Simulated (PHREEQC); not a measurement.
# Acid mine or pickling water (model solution)

Model water analysis in mmol/kgw, 20 °C, pH 2.62, pe 9.8: Na 2.43; K 0.343; Ca 0.158; Mg 1.28; Cl 2.1; S(6) 4.2; Zn 0.041; Cu(2) 0.000975; Sr 0.00412.

Valence states are taken as typed.

All values are PHREEQC results (ion-association model, wateq4f.dat), not measurements.

Each row changes one thing in this solution. Precipitation was switched off in this run.

```json
[
 {"case": "as made", "ionic strength (mol/kgw)": "0.0130", "SO4-2 (mol/kgw)": "0.00334", "Mg+2 (mol/kgw)": "0.000997", "HSO4- (mol/kgw)": "0.000501", "MgSO4 (mol/kgw)": "0.000282", "Ca+2 (mol/kgw)": "0.000125", "SI of Celestite (SrSO4)": "-1.72", "SI of Gypsum (CaSO4:2H2O)": "-2.19"},
 {"case": "all concentrations times 2 at the same typed pH", "ionic strength (mol/kgw)": "0.0239", "SO4-2 (mol/kgw)": "0.00652", "Mg+2 (mol/kgw)": "…", "HSO4- (mol/kgw)": "0.000889", "MgSO4 (mol/kgw)": "…", "Ca+2 (mol/kgw)": "0.000226", "SI of Celestite (SrSO4)": "-1.28", "SI of Gypsum (CaSO4:2H2O)": "-1.75"},
 {"case": "Mg from 1.28 to 3.84 mmol/kgw", "ionic strength (mol/kgw)": "0.0165", "SO4-2 (mol/kgw)": "0.00299", "Mg+2 (mol/kgw)": "0.00312", "HSO4- (mol/kgw)": "0.000432", "MgSO4 (mol/kgw)": "0.000720", "Ca+2 (mol/kgw)": "0.000130", "SI of Celestite (SrSO4)": "-1.79", "SI of Gypsum (CaSO4:2H2O)": "-2.26"}
]
```

Question: Some entries are withheld; supply them.

Answer: 
- all concentrations times 2 at the same typed pH, Mg+2 (mol/kgw): 0.00179
- all concentrations times 2 at the same typed pH, MgSO4 (mol/kgw): 0.000771
